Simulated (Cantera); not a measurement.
Cantera run, input and output.

```python
import numpy as np
import cantera as ct

gas = ct.Solution("gri30.yaml")
gas.TPX = 1450, 100000, {'C2H4': 1, 'O2': 4.11, 'N2': 15.5}
reactor = ct.IdealGasConstPressureReactor(gas, energy="on", clone=False)
net = ct.ReactorNet([reactor])
net.rtol, net.atol = 1e-08, 1e-16
show = ['C2H4', 'O2', 'CO2', 'C2H', 'CH4', 'CH2', 'HCN']
times = np.geomspace(4e-06, 1, 16)

steps = ct.SolutionArray(gas, extra=["t"])
rows = []
print(f"{'t/s':>10s}{'T/K':>9s}{'P/Pa':>11s}" + "".join(f"{s:>11s}" for s in show))
for t in times:
    while net.time < t:
        t_next = net.step()
        steps.append(gas.state, t=t_next)
    rows.append([np.interp(t, steps.t, y) for y in (steps.T, steps.P, *steps(*show).X.T)])
    print(f"{t:10.3e}{rows[-1][0]:9.1f}{rows[-1][1]:11.4g}" + "".join(f"{x:11.3e}" for x in rows[-1][2:]))
rate = np.gradient(steps.T, steps.t)
print("integrator steps:", len(steps.t))
if steps.T.max() > steps.T[0] + 200:
    print(f"time of steepest temperature rise: {steps.t[rate.argmax()]:.4e} s")
gas.TPX = 1450, 100000, {'C2H4': 1, 'O2': 4.11, 'N2': 15.5}
gas.equilibrate("HP")
print(f"equilibrium (HP): T = {gas.T:.1f} K  " + "  ".join(f"{s} {gas[s].X[0]:.3e}" for s in show))
```

Result:

```
       t/s      T/K       P/Pa       C2H4         O2        CO2        C2H        CH4        CH2        HCN
 4.000e-06   1450.0      1e+05  4.852e-02  1.994e-01  1.119e-13  2.007e-16  2.886e-11  1.681e-14  2.382e-19
 9.161e-06   1450.0      1e+05  4.852e-02  1.994e-01  2.864e-12  4.141e-15  6.677e-10  2.415e-13  3.062e-18
 2.098e-05   1450.0      1e+05  4.850e-02  1.994e-01  1.212e-09  9.359e-13  8.062e-08  7.534e-11  3.128e-16
 4.804e-05   2109.7      1e+05  8.938e-04  1.077e-01  8.071e-03  1.667e-05  2.294e-04  1.292e-04  2.389e-06
 1.100e-04   2380.2      1e+05  1.862e-25  6.424e-02  5.226e-02  1.030e-21  3.049e-17  6.493e-16  9.878e-12
 2.520e-04   2555.9      1e+05  1.100e-25  6.219e-02  6.026e-02  2.850e-21  2.681e-17  8.315e-16  2.251e-11
 5.771e-04   2667.9      1e+05  8.683e-26  5.978e-02  6.719e-02  4.210e-21  3.578e-17  8.781e-16  5.698e-11
 1.322e-03   2682.1      1e+05  8.449e-26  5.807e-02  6.850e-02  4.263e-21  3.848e-17  8.674e-16  9.080e-11
 3.027e-03   2677.0      1e+05  8.414e-26  5.591e-02  6.868e-02  4.044e-21  3.884e-17  8.333e-16  1.312e-10
 6.931e-03   2672.5      1e+05  8.381e-26  5.404e-02  6.882e-02  3.857e-21  3.914e-17  8.032e-16  1.636e-10
 1.587e-02   2671.3      1e+05  8.373e-26  5.356e-02  6.885e-02  3.809e-21  3.922e-17  7.954e-16  1.717e-10
 3.635e-02   2671.2      1e+05  8.372e-26  5.355e-02  6.885e-02  3.808e-21  3.923e-17  7.951e-16  1.720e-10
 8.326e-02   2671.2      1e+05  8.372e-26  5.355e-02  6.885e-02  3.808e-21  3.923e-17  7.951e-16  1.720e-10
 1.907e-01   2671.2      1e+05  8.372e-26  5.355e-02  6.885e-02  3.808e-21  3.923e-17  7.951e-16  1.720e-10
 4.367e-01   2671.2      1e+05  8.372e-26  5.355e-02  6.885e-02  3.808e-21  3.923e-17  7.951e-16  1.720e-10
 1.000e+00   2671.2      1e+05  8.372e-26  5.355e-02  6.885e-02  3.808e-21  3.923e-17  7.951e-16  1.720e-10
integrator steps: 1616
time of steepest temperature rise: 4.7278e-05 s
equilibrium (HP): T = 2671.2 K  C2H4 9.848e-26  O2 5.355e-02  CO2 6.885e-02  C2H 4.045e-21  CH4 5.580e-17  CH2 9.440e-16  HCN 1.720e-10
```

Model: GRI-Mech 3.0 (53 species, 325 reactions), integrated in Cantera. GRI-Mech 3.0 was tuned for natural gas; its chemistry of ethylene as a main component is partial and can be far from experiment.
